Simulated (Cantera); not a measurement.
What does this Cantera script print?

```python
import numpy as np
import cantera as ct

gas_names = """
    C CCL CCLF3 CCL2 CCL2F2 CCL3 CCL3F CCL4 CF CF2 CF3 CF4 CH CHCL CHCLF2 CHCL2F CHCL3 CHF3 CH2 CH2CLF
    CH2CL2 CH2F2 CH3 CH3CL CH3F CH4 C2 C2CL2 C2CL4 C2CL6 C2F2 C2F4 C2H C2HCL C2HF C2H2,acetylene
    C2H2,vinylidene C2H3,vinyl C2H4 C2H5 C2H6 C3 C3H3,propargyl C3H4,allene C3H4,propyne C3H4,cyclo-
    C3H5,allyl C3H6,propylene C3H6,cyclo- C3H7,n-propyl C3H7,i-propyl C3H8 C4 C4H2 C4H4,1,3-cyclo-
    C4H6,butadiene C4H6,2-butyne C4H6,cyclo- C4H8,1-butene C4H8,cis2-buten C4H8,tr2-butene
    C4H8,isobutene C4H8,cyclo- C4H9,n-butyl C4H9,i-butyl C4H9,s-butyl C4H9,t-butyl C4H10,isobutane
    C4H10,n-butane C5 C5H6,1,3cyclo- C5H8,cyclo- C5H10,1-pentene C5H10,cyclo- C5H11,pentyl
    C5H11,t-pentyl C5H12,n-pentane C5H12,i-pentane CH3C(CH3)2CH3 C6H2 C6H5,phenyl C6H6 C6H10,cyclo-
    C6H12,1-hexene C6H12,cyclo- C6H13,n-hexyl C7H7,benzyl C7H8 C7H14,1-heptene C7H15,n-heptyl
    C7H16,n-heptane C8H8,styrene C8H10,ethylbenz C8H16,1-octene C8H17,n-octyl C8H18,isooctane
    C8H18,n-octane C9H19,n-nonyl C10H8,naphthale C10H21,n-decyl C12H9,o-bipheny C12H10,bipheny CL CLF
    CLF3 CL2 F F2 H HCL HF H2 H2F2 H3F3 H4F4 H5F5 H6F6 H7F7
""".split()
cond_names = """
    C(gr) C6H6(L) C7H8(L) C8H18(L),n-octa
""".split()


def load(file, names, dense=False):
    # The tables refer to 1 bar. Condensed volumes are neglected.
    table = {s.name: s for s in ct.Species.list_from_file(file)}
    out = []
    for n in names:
        d = dict(table[n].input_data)
        d["thermo"] = dict(d["thermo"], **{"reference-pressure": 1e5})
        if dense:
            d["equation-of-state"] = {"model": "constant-volume", "density": "1e6 g/cm^3"}
        out.append(ct.Species.from_dict(d))
    return out


gas = ct.Solution(thermo="ideal-gas", species=load("nasa_gas.yaml", gas_names))
cond = {s.name: ct.Solution(thermo="fixed-stoichiometry", species=[s], name=s.name)
        for s in load("nasa_condensed.yaml", cond_names, dense=True)}
atoms = {
    'CHF3': {'C': 1, 'H': 1, 'F': 3},
    'HCl': {'H': 1, 'CL': 1},
    'H2': {'H': 2},
}
top_T = {'C(gr)': 4500}  # K; cautious upper limits of use, not melting points


def equilibrate(T, P, feed):
    n = {}
    for name, mol in feed.items():
        for a, k in atoms[name].items():
            n[a] = n.get(a, 0.0) + k * mol
    gas.TPX = T, P, n
    mass = sum(n.values()) * gas.mean_molecular_weight
    gas.equilibrate("TP")
    valid = [c for c in cond.values() if c.min_temp <= T <= top_T.get(c.name, c.max_temp)]
    mix = ct.Mixture([(gas, mass / gas.mean_molecular_weight)] + [(c, 0.0) for c in valid])
    mix.T, mix.P = T, P
    mix.equilibrate("TP", solver="vcs", rtol=1e-11, max_steps=5000)
    return mix


results = []
feed = {'CHF3': 1, 'HCl': 1.1, 'H2': 1}  # mol
P = 100000  # Pa
for T in [1873, 1973, 2073, 2173, 2273, 2373, 2473, 2573, 2673, 2773, 2873, 2973, 3073]:
    mix = equilibrate(T, P, feed)
    results.append((T, P, feed, dict(zip(mix.species_names, mix.species_moles))))

top = {s: max(r[3][s] / sum(r[3][g] for g in gas_names) for r in results) for s in gas_names}
cols = sorted((s for s in top if top[s] > 0.0001), key=lambda s: -top[s])[:9]
seen = [c for c in cond_names if any(r[3].get(c, 0) > 1e-12 for r in results)]
print("log10 of partial pressures in bar; condensed amounts in mol")
print(f"{'T/K':>10s}" + "".join(f"{s[:9]:>10s}" for s in cols + seen))
for T, P, feed, n in results:
    ng = sum(n[g] for g in gas_names)
    print(f"{T:10.4g}" + "".join(f"{np.log10(max(n[s] / ng * P / 1e5, 1e-99)):10.3f}" for s in cols)
          + "".join(f"{n.get(c, 0):10.4g}" for c in seen))
```

Result:

```
log10 of partial pressures in bar; condensed amounts in mol
       T/K        HF       HCL        CL         H        H2         F C2H2,acet        CF        C3     C(gr)
      1873    -0.136    -0.577    -2.496    -4.583    -2.786    -5.559    -6.291    -8.184   -12.011         1
      1973    -0.137    -0.581    -2.286    -4.161    -2.583    -5.150    -5.776    -7.542   -10.850         1
      2073    -0.137    -0.587    -2.098    -3.780    -2.400    -4.779    -5.312    -6.962    -9.804    0.9999
      2173    -0.138    -0.594    -1.929    -3.435    -2.237    -4.441    -4.893    -6.435    -8.857    0.9999
      2273    -0.140    -0.604    -1.775    -3.121    -2.091    -4.132    -4.515    -5.954    -7.996    0.9997
      2373    -0.141    -0.617    -1.636    -2.836    -1.962    -3.846    -4.173    -5.512    -7.209    0.9993
      2473    -0.143    -0.633    -1.511    -2.576    -1.848    -3.582    -3.864    -5.104    -6.488    0.9985
      2573    -0.146    -0.654    -1.397    -2.338    -1.749    -3.335    -3.585    -4.727    -5.825    0.9972
      2673    -0.149    -0.679    -1.294    -2.122    -1.664    -3.104    -3.334    -4.375    -5.213    0.9949
      2773    -0.153    -0.710    -1.202    -1.926    -1.594    -2.887    -3.110    -4.046    -4.646     0.991
      2873    -0.159    -0.747    -1.120    -1.747    -1.538    -2.681    -2.911    -3.738    -4.121    0.9845
      2973    -0.165    -0.791    -1.047    -1.586    -1.496    -2.485    -2.736    -3.446    -3.632    0.9735
      3073    -0.173    -0.842    -0.983    -1.441    -1.469    -2.297    -2.585    -3.170    -3.176     0.954
```

Equilibrium computed with Cantera from the NASA thermochemical tables; the gas is ideal and each condensed phase is pure. The tables' values for CCl are old estimates; treat these amounts as uncertain.
